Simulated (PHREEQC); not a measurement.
Consider water at 25 °C with 5.3 mmol/kgw HF, 7.2 mmol/kgw H2SiF6, 41 mmol/kgw H3PO4 and 0.18 mmol/kgw HNO3. It is in equilibrium with CO2 at log p = -2 (atm). Otherwise closed; pH follows from the charge balance.

Computed with PHREEQC (ion-association model, phreeqc.dat).

Precipitation was switched off in this run.

Predict the pH, ionic strength.

pH 1.66; ionic strength 0.0323 mol/kgw.

In which forms is Si present?

SiF6-2 97 %, H4SiO4 2.8 % of the Si.

The solution is supersaturated, for example in Quartz (slow to form), so a real one may precipitate; this is no full list. SiF6-2 is the database's only silicon fluoride.
